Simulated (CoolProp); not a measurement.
A single-stage vapour-compression cycle with the fluid: evaporating at 300.15 K (dew point), condensing at 324.15 K (bubble point), superheat 5 K, subcooling 0 K, compressor efficiency 0.85, no pressure losses. The same conditions are run with several fluids, on thermodynamics alone (safety and materials aside).

Values from CoolProp's reference Helmholtz-energy equation of state of each fluid (R22: Kamei 1995; R141b: Lemmon 2006; CF3OCH3 (HFE-143m): Akasaka 2012; cyclohexane: Zhou 2014; R227EA: Lemmon 2016; isopentane: Lemmon 2006).

```tsv
fluid	cooling COP	pressure ratio	discharge temperature (K)	refrigerating effect (kJ/kg)	volumetric capacity (kJ/m³)
R22	8.88	1.80	341.3	153	6930
R141b	9.86	2.23	333.5	201	___
CF3OCH3 (HFE-143m)	9.02	1.89	330.9	___	4090
cyclohexane	9.95	2.64	331.7	352	167
R227EA	8.67	___	324.5	85.4	3190
isopentane	___	2.15	325.4	296	864
```

Complete the blanks.


- R141b, volumetric capacity (kJ/m³): 809
- CF3OCH3 (HFE-143m), refrigerating effect (kJ/kg): 145
- R227EA, pressure ratio: 1.95
- isopentane, cooling COP: 9.63
